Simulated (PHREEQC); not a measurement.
PHREEQC input (ion-association model, wateq4f.dat):

```
SOLUTION 1
  temp 25
  units mmol/kgw
  pH 7 charge
  Cl 0.04
  N(-3) 0.013
  S(6) 0.18
  Na 0.36
  K 0.027
END
```

Output (species under 1e-10 mol/kgw left out):

```
Initial solution 1.

-----------------------------Solution composition------------------------------

	Elements           Molality       Moles

	Cl                4.000e-05   4.000e-05
	K                 2.700e-05   2.700e-05
	N(-3)             1.300e-05   1.300e-05
	Na                3.600e-04   3.600e-04
	S(6)              1.800e-04   1.800e-04

----------------------------Description of solution----------------------------

                                       pH  =   6.888      Charge balance
                                       pe  =   4.000
                        Activity of water  =   1.000
                 Ionic strength (mol/kgw)  =   5.794e-04
                       Mass of water (kg)  =   1.000e+00
                 Total alkalinity (eq/kg)  =  -1.529e-18
                       Temperature (°C)  =  25.00
                  Electrical balance (eq)  =  -4.558e-13
 Percent error, 100*(Cat-|An|)/(Cat+|An|)  =  -0.00
                               Iterations  =   3
                                  Total H  = 1.110125e+02
                                  Total O  = 5.550694e+01

----------------------------Distribution of species----------------------------

                                               Log       Log       Log    mole V
   Species          Molality    Activity  Molality  Activity     Gamma  cm³/mol

   H+              1.328e-07   1.294e-07    -6.877    -6.888    -0.011      0.00
   OH-             7.954e-08   7.738e-08    -7.099    -7.111    -0.012     (0)
   H2O             5.551e+01   1.000e+00     1.744    -0.000     0.000     18.07
Cl            4.000e-05
   Cl-             4.000e-05   3.892e-05    -4.398    -4.410    -0.012     (0)
K             2.700e-05
   K+              2.697e-05   2.624e-05    -4.569    -4.581    -0.012     (0)
   KSO4-           3.052e-08   2.971e-08    -7.515    -7.527    -0.012     (0)
N(-3)         1.300e-05
   NH4+            1.292e-05   1.257e-05    -4.889    -4.901    -0.012     (0)
   NH3             5.537e-08   5.537e-08    -7.257    -7.257     0.000     (0)
   NH4SO4-         2.681e-08   2.609e-08    -7.572    -7.584    -0.012     (0)
Na            3.600e-04
   Na+             3.597e-04   3.500e-04    -3.444    -3.456    -0.012     (0)
   NaSO4-          2.904e-07   2.827e-07    -6.537    -6.549    -0.012     (0)
S(6)          1.800e-04
   SO4-2           1.797e-04   1.611e-04    -3.746    -3.793    -0.047     (0)
   NaSO4-          2.904e-07   2.827e-07    -6.537    -6.549    -0.012     (0)
   KSO4-           3.052e-08   2.971e-08    -7.515    -7.527    -0.012     (0)
   NH4SO4-         2.681e-08   2.609e-08    -7.572    -7.584    -0.012     (0)
   HSO4-           2.083e-09   2.027e-09    -8.681    -8.693    -0.012     (0)

------------------------------Saturation indices-------------------------------

  Phase               SI** log IAP   log K(298 K,   1 atm)

  H2(g)           -21.78    -24.93   -3.15  H2
  H2O(g)           -1.51     -0.00    1.51  H2O
  Halite           -9.45     -7.87    1.58  NaCl
  Mirabilite       -9.59    -10.70   -1.11  Na2SO4:10H2O
  NH3(g)           -9.03     -7.26    1.77  NH3
  O2(g)           -39.63    -42.53   -2.89  O2
  Thenardite      -10.53    -10.70   -0.18  Na2SO4

**For a gas, SI = log10(fugacity). Fugacity = pressure * phi / 1 atm.
  For ideal gases, phi = 1.
```

Precipitation was switched off in this run. Rows of some solids may be left out of the saturation table. The pe isn't typed and stays at its default of 4, so the indices of metals, sulfur and redox gases mean little.
